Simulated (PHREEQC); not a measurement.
Part of a PHREEQC output (ion-association model, phreeqc.dat) (species under 1e-09 mol/kgw left out):

```
Initial solution 1.

-----------------------------Solution composition------------------------------

	Elements           Molality       Moles

	F                 3.240e-03   3.240e-03
	N(-3)             6.400e-04   6.400e-04

----------------------------Description of solution----------------------------

                                       pH  =   3.240      Charge balance
                                       pe  =   4.000
    Specific Conductance (µS/cm,  60°C)  = 602
                        Density (g/cm³)  =   0.98323
                               Volume (L)  =   1.01713
                        Activity of water  =   1.000
                 Ionic strength (mol/kgw)  =   1.240e-03
                       Mass of water (kg)  =   1.000e+00
                 Total alkalinity (eq/kg)  =  -2.600e-03
                       Temperature (°C)  =  60.00
                  Electrical balance (eq)  =  -3.959e-13
 Percent error, 100*(Cat-|An|)/(Cat+|An|)  =  -0.00
                               Iterations  =   7
                                  Total H  = 1.110176e+02
                                  Total O  = 5.550622e+01

----------------------------Distribution of species----------------------------

                                               Log       Log       Log    mole V
   Species          Molality    Activity  Molality  Activity     Gamma  cm³/mol

   H+              5.996e-04   5.761e-04    -3.222    -3.240    -0.017      0.00
   H2O             5.551e+01   9.999e-01     1.744    -0.000     0.000     18.32
F             3.240e-03
   HF              1.990e-03   1.990e-03    -2.701    -2.701     0.000     13.56
   F-              1.229e-03   1.178e-03    -2.911    -2.929    -0.018     -1.79
   HF2-            1.075e-05   1.030e-05    -4.969    -4.987    -0.018     22.61
N(-3)         6.400e-04
   NH4+            6.400e-04   6.131e-04    -3.194    -3.212    -0.019     18.24
   NH3             5.483e-09   5.485e-09    -8.261    -8.261     0.000     24.80

------------------------------Saturation indices-------------------------------

  Phase               SI** log IAP   log K(333 K,   1 atm)

  H2(g)           -14.63    -17.76   -3.14  H2
  H2O(g)           -0.71     -0.00    0.71  H2O
  NH3(g)           -9.42     -8.26    1.16  NH3
  O2(g)           -43.68    -46.74   -3.06  O2

**For a gas, SI = log10(fugacity). Fugacity = pressure * phi / 1 atm.
  For ideal gases, phi = 1.
```

**Question.** What share of the F does its main species hold, and what mean charge does dissolved F carry?

**Answer.** HF holds 61 % of the F; over all its species the charge per F is -0.38.

No solid was allowed to form. Away from 25 °C the constants follow the database's enthalpies or fits; those with neither stay at their 25 °C values. Rows of some solids may be left out of the saturation table. The pe isn't typed and stays at its default of 4, so the indices of metals, sulfur and redox gases mean little. Solids whose constants lack an enthalpy keep their 25 °C log K in the table.
